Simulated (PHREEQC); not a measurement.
Part of a PHREEQC output (ion-association model, wateq4f.dat) (species under 1e-09 mol/kgw left out):

```
Initial solution 1.

-----------------------------Solution composition------------------------------

	Elements           Molality       Moles

	Al                7.500e-02   7.500e-02
	C(4)              2.500e-02   2.500e-02
	Cu(2)             4.700e-03   4.700e-03
	K                 5.000e-02   5.000e-02
	N(5)              2.250e-01   2.250e-01
	S(6)              4.700e-03   4.700e-03

----------------------------Description of solution----------------------------

                                       pH  =   5.219      Charge balance
                                       pe  =   4.000
                        Activity of water  =   0.994
                 Ionic strength (mol/kgw)  =   3.670e-01
                       Mass of water (kg)  =   1.000e+00
                 Total alkalinity (eq/kg)  =   5.000e-02
                       Total CO2 (mol/kg)  =   2.500e-02
                       Temperature (°C)  =  25.00
                  Electrical balance (eq)  =  -9.999e-15
 Percent error, 100*(Cat-|An|)/(Cat+|An|)  =  -0.00
                               Iterations  =  11
                                  Total H  = 1.110623e+02
                                  Total O  = 5.629996e+01

----------------------------Distribution of species----------------------------

                                               Log       Log       Log    mole V
   Species          Molality    Activity  Molality  Activity     Gamma  cm³/mol

   H+              7.800e-06   6.045e-06    -5.108    -5.219    -0.111      0.00
   OH-             2.503e-09   1.645e-09    -8.602    -8.784    -0.182     (0)
   H2O             5.551e+01   9.935e-01     1.744    -0.003     0.000     18.07
Al            7.500e-02
   Al+3            3.650e-02   3.681e-03    -1.438    -2.434    -0.996     (0)
   AlOH+2          2.369e-02   6.009e-03    -1.625    -2.221    -0.596     (0)
   Al(OH)2+        1.091e-02   7.741e-03    -1.962    -2.111    -0.149     (0)
   AlSO4+          3.622e-03   2.488e-03    -2.441    -2.604    -0.163     (0)
   Al(OH)3         1.723e-04   1.875e-04    -3.764    -3.727     0.037     (0)
   Al(OH)4-        8.452e-05   5.807e-05    -4.073    -4.236    -0.163     (0)
   Al(SO4)2-       2.448e-05   1.682e-05    -4.611    -4.774    -0.163     (0)
   AlHSO4+2        4.678e-09   1.334e-09    -8.330    -8.875    -0.545     (0)
C(4)          2.500e-02
   CO2             2.143e-02   2.331e-02    -1.669    -1.632     0.037     (0)
   HCO3-           2.402e-03   1.704e-03    -2.620    -2.768    -0.149     (0)
   CuHCO3+         1.111e-03   8.121e-04    -2.954    -3.090    -0.136     (0)
   CuCO3           6.203e-05   6.751e-05    -4.207    -4.171     0.037     (0)
   CO3-2           5.212e-08   1.322e-08    -7.283    -7.879    -0.596     (0)
   Cu(CO3)2-2      3.942e-09   1.124e-09    -8.404    -8.949    -0.545     (0)
Cu(2)         4.700e-03
   Cu+2            3.478e-03   9.507e-04    -2.459    -3.022    -0.563     (0)
   CuHCO3+         1.111e-03   8.121e-04    -2.954    -3.090    -0.136     (0)
   CuCO3           6.203e-05   6.751e-05    -4.207    -4.171     0.037     (0)
   CuSO4           3.813e-05   4.149e-05    -4.419    -4.382     0.037     (0)
   Cu2(OH)2+2      3.748e-06   1.068e-06    -5.426    -5.971    -0.545     (0)
   CuOH+           2.322e-06   1.563e-06    -5.634    -5.806    -0.172     (0)
   Cu(OH)2         4.931e-07   5.366e-07    -6.307    -6.270     0.037     (0)
   Cu(CO3)2-2      3.942e-09   1.124e-09    -8.404    -8.949    -0.545     (0)
K             5.000e-02
   K+              4.993e-02   3.325e-02    -1.302    -1.478    -0.177     (0)
   KSO4-           7.036e-05   4.994e-05    -4.153    -4.302    -0.149     (0)
N(5)          2.250e-01
   NO3-            2.250e-01   1.441e-01    -0.648    -0.841    -0.193     (0)
S(6)          4.700e-03
   AlSO4+          3.622e-03   2.488e-03    -2.441    -2.604    -0.163     (0)
   SO4-2           9.207e-04   2.138e-04    -3.036    -3.670    -0.634     (0)
   KSO4-           7.036e-05   4.994e-05    -4.153    -4.302    -0.149     (0)
   CuSO4           3.813e-05   4.149e-05    -4.419    -4.382     0.037     (0)
   Al(SO4)2-       2.448e-05   1.682e-05    -4.611    -4.774    -0.163     (0)
   HSO4-           1.829e-07   1.256e-07    -6.738    -6.901    -0.163     (0)
   AlHSO4+2        4.678e-09   1.334e-09    -8.330    -8.875    -0.545     (0)

------------------------------Saturation indices-------------------------------

  Phase               SI** log IAP   log K(298 K,   1 atm)

  Al(OH)3(a)        2.41     13.21   10.80  Al(OH)3
  AlumK            -6.12    -11.29   -5.17  KAl(SO4)2:12H2O
  Alunite          16.57     15.17   -1.40  KAl3(SO4)2(OH)6
  Antlerite        -0.16      8.13    8.29  Cu3(OH)4SO4
  Azurite           2.52      6.27    3.75  Cu3(OH)2(CO3)2
  Basaluminite     16.05     38.75   22.70  Al4(OH)10SO4
  Boehmite          4.63     13.22    8.58  AlOOH
  Brochantite       0.20     15.54   15.34  Cu4(OH)6SO4
  Chalcanthite     -4.07     -6.71   -2.64  CuSO4:5H2O
  CO2(g)           -0.16     -1.63   -1.47  CO2
  Cu(OH)2          -1.23      7.41    8.64  Cu(OH)2
  Cu2(OH)3NO3      -0.48      8.76    9.24  Cu2(OH)3NO3
  CuCO3            -1.27    -10.90   -9.63  CuCO3
  CuOCuSO4        -10.81      0.72   11.53  CuO:CuSO4
  CuSO4            -9.70     -6.69    3.01  CuSO4
  Diaspore          6.34     13.22    6.88  AlOOH
  Gibbsite          5.10     13.21    8.11  Al(OH)3
  H2(g)           -18.44    -21.59   -3.15  H2
  H2O(g)           -1.51     -0.00    1.51  H2O
  Jurbanite         2.34     -0.89   -3.23  AlOHSO4
  Langite          -1.26     15.53   16.79  Cu4(OH)6SO4:H2O
  Malachite         1.69      6.84    5.15  Cu2(OH)2CO3
  O2(g)           -46.32    -49.21   -2.89  O2
  Tenorite         -0.21      7.41    7.62  CuO

**For a gas, SI = log10(fugacity). Fugacity = pressure * phi / 1 atm.
  For ideal gases, phi = 1.
```

Q: What share of the C does its main species hold, and what mean charge does dissolved C carry?

A: CO2 holds 86 % of the C; over all its species the charge per C is -0.05.

This is a speciation only: nothing precipitates in the calculation. Examples of supersaturated solids here: Basaluminite, Al(OH)3(a). Others may be too. Rows of some solids may be left out of the saturation table. The pe isn't typed and stays at its default of 4, so the indices of metals, sulfur and redox gases mean little.
